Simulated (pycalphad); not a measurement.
CALPHAD calculation (pycalphad, COST 507 light-alloy database (1999)), 1 atm. No gas phase is included, though pure Mn would boil below 2077 °C. The data set is of 1999 and partly superseded. Kinetics are ignored, which matters at the lower temperatures.

**Question.** How does the equilibrium phase assembly of Si-38.18Mn (wt.%) change on cooling from 2077 °C to 227 °C?

**Answer.** 
| T (°C) | phases above | phases below |
|---|---|---|
| 1258.1 | liquid | diamond (Si) + liquid |
| 1144.0 | diamond (Si) + liquid | diamond (Si) + MN11SI19 |
Changes were sought between steps of 50 K, so a narrower field can be missed.

Database names, with the compositions (at.%) that they take in these runs: MN11SI19: Si 63 Mn 37.
